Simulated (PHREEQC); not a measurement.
PHREEQC input (ion-association model, wateq4f.dat):

```
SOLUTION 1
  temp 25
  units mol/kgw
  pH 7 charge
  Cl 1.1
  S(6) 0.17
  Mn(2) 0.17
END
```

Output (species under 1e-10 mol/kgw left out):

```
Initial solution 1.

-----------------------------Solution composition------------------------------

	Elements           Molality       Moles

	Cl                1.100e+00   1.100e+00
	Mn(2)             1.700e-01   1.700e-01
	S(6)              1.700e-01   1.700e-01

----------------------------Description of solution----------------------------

                                       pH  =   0.158      Charge balance
                                       pe  =   4.000
                        Activity of water  =   0.961
                 Ionic strength (mol/kgw)  =   1.289e+00
                       Mass of water (kg)  =   1.000e+00
                 Total alkalinity (eq/kg)  =  -1.100e+00
                       Temperature (°C)  =  25.00
                  Electrical balance (eq)  =  -3.455e-13
 Percent error, 100*(Cat-|An|)/(Cat+|An|)  =  -0.00
                               Iterations  =  11
                                  Total H  = 1.121124e+02
                                  Total O  = 5.618622e+01

----------------------------Distribution of species----------------------------

                                               Log       Log       Log    mole V
   Species          Molality    Activity  Molality  Activity     Gamma  cm³/mol

   H+              9.434e-01   6.947e-01    -0.025    -0.158    -0.133      0.00
   H2O             5.551e+01   9.611e-01     1.744    -0.017     0.000     18.07
Cl            1.100e+00
   Cl-             1.009e+00   5.918e-01     0.004    -0.228    -0.232     (0)
   MnCl+           6.632e-02   4.164e-02    -1.178    -1.381    -0.202     (0)
   MnCl2           7.994e-03   1.076e-02    -2.097    -1.968     0.129     (0)
   MnCl3-          2.792e-03   1.753e-03    -2.554    -2.756    -0.202     (0)
Mn(2)         1.700e-01
   Mn+2            8.968e-02   1.727e-02    -1.047    -1.763    -0.715     (0)
   MnCl+           6.632e-02   4.164e-02    -1.178    -1.381    -0.202     (0)
   MnCl2           7.994e-03   1.076e-02    -2.097    -1.968     0.129     (0)
   MnSO4           3.216e-03   4.328e-03    -2.493    -2.364     0.129     (0)
   MnCl3-          2.792e-03   1.753e-03    -2.554    -2.756    -0.202     (0)
S(6)          1.700e-01
   HSO4-           1.566e-01   9.517e-02    -0.805    -1.021    -0.216     (0)
   SO4-2           1.021e-02   1.409e-03    -1.991    -2.851    -0.860     (0)
   MnSO4           3.216e-03   4.328e-03    -2.493    -2.364     0.129     (0)

------------------------------Saturation indices-------------------------------

  Phase               SI** log IAP   log K(298 K,   1 atm)

  Birnessite      -36.77      6.84   43.60  MnO2
  H2(g)            -8.32    -11.47   -3.15  H2
  H2O(g)           -1.53     -0.02    1.51  H2O
  Hausmannite     -57.12      3.91   61.03  Mn3O4
  Manganite       -22.66      2.68   25.34  MnOOH
  MnCl2:4H2O       -5.00     -2.29    2.71  MnCl2:4H2O
  MnSO4            -7.28     -4.61    2.67  MnSO4
  Nsutite         -35.73      6.84   42.56  MnO2
  O2(g)           -66.59    -69.48   -2.89  O2
  Pyrochroite     -16.68     -1.48   15.20  Mn(OH)2
  Pyrolusite      -34.54      6.84   41.38  MnO2

**For a gas, SI = log10(fugacity). Fugacity = pressure * phi / 1 atm.
  For ideal gases, phi = 1.
```

No solid was allowed to form. Caution: at this ionic strength the ion-association model is outside its range; a Pitzer model would be the better tool where its parameters exist. Rows of some solids may be left out of the saturation table. The pe isn't typed and stays at its default of 4, so the indices of metals, sulfur and redox gases mean little.
